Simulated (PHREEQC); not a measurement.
Predominance of Cd at 25 °C: total Cd 7e-07 mol/kgw, in an inert sodium salt; pH is set by adding NaOH or an inert acid, and the ionic strength runs from 0.010 to 0.54 mol/kgw over the map. No CO2 enters from the air. The second axis is log10 of total C(4) in mol/kgw; Cd is present as Cd, under 0.21 atm of O2. Only these solids could form: Cd(OH)2, Otavite.  Each point names the form that holds most of the Cd.

Computed with PHREEQC (ion-association model, wateq4f.dat).

```
log total C(4) | pH from 4 to 13 in steps of 0.56
    -1 | A A A A A B B B B B B B B B C C D
  -1.5 | A A A A A A B B B B B B B B C C D
    -2 | A A A A A A B B B B B B B B C C D
  -2.5 | A A A A A A A B B B B B B B C C D
    -3 | A A A A A A A A B B B B B C C C D
  -3.5 | A A A A A A A A B B B B B C C C D
    -4 | A A A A A A A A A B B B C C C C D
  -4.5 | A A A A A A A A A A B B C C C C D
    -5 | A A A A A A A A A A A A C C C C D
  -5.5 | A A A A A A A A A A A A C C C C D
    -6 | A A A A A A A A A A A A C C C C D
  -6.5 | A A A A A A A A A A A A C C C C D
    -7 | A A A A A A A A A A A A C C C C D
```

Key: A = Cd+2, B = Otavite (solid), C = Cd(OH)2 (solid), D = Cd(OH)3-.

Phases and species missing from the database can't appear, and slow reactions may keep a real system off this map.
